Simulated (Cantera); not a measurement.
Charge: 1 mol SiF4, 0.12 mol C2H4, a varied amount of H2, held at 0.860 bar.

Cantera equilibrium calculation (NASA polynomials, part measured and part estimated; ideal gas, pure solids and liquids). Candidate condensed phases: C, C6H6, C7H8, C8H18, Si, SiC; 113 gas species. The tables' values for SiF2, SiF3 are old estimates. Kinetics and transport are ignored.

Q: What condenses at these points (T in K, n(H2) in mol): (2173, 18); (1973, 180); (2573, 440); (1773, 45); (2373, 28); (2273, 280); (2273, 18)?

A: 
```tsv
T (K)	n(H2) in mol	condensed phases	Si condensed (%)
2173	18	C	0.0
1973	180	SiC	21.0
2573	440	gas only	0.0
1773	45	C + SiC	8.4
2373	28	gas only	0.0
2273	280	SiC	8.2
2273	18	C	0.0
```
